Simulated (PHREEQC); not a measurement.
Consider water at 20 °C with 4 mmol/kgw NaOH, 31 mmol/kgw H3BO3, 0.1 mmol/kgw (CH3)4NCl and 16 mmol/kgw H3PO4. Closed to the air; pH follows from the charge balance.

All values are PHREEQC results (ion-association model, phreeqc.dat), not measurements.

```yaml
pH: 2.28
ionic_strength: 0.00979 mol/kgw
specific_conductance: 2070 µS/cm
total_alkalinity: -12.0 meq/kg
```

```json
[
 {"species": "H3BO3", "molality": "0.0310", "activity": "0.0311", "log γ": "0.001"},
 {"species": "H2PO4-", "molality": "0.00969", "activity": "0.00878", "log γ": "-0.043"},
 {"species": "H3PO4", "molality": "0.00631", "activity": "0.00633", "log γ": "0.001"},
 {"species": "H+", "molality": "0.00569", "activity": "0.00520", "log γ": "-0.039"},
 {"species": "Na+", "molality": "0.00400", "activity": "0.00362", "log γ": "-0.043"},
 {"species": "Cl-", "molality": "0.000100", "activity": "9.02e-5", "log γ": "-0.045"},
 {"species": "(CH3)4N+", "molality": "0.000100", "activity": "9.03e-5", "log γ": "-0.044"},
 {"species": "HPO4-2", "molality": "1.52e-7", "activity": "1.02e-7", "log γ": "-0.172"}
]
```

This is a speciation only: nothing precipitates in the calculation. Species that the database lacks are ignored. (CH3)4N+ isn't in the database: it is added as a free cation with an ion size of 4 Å.
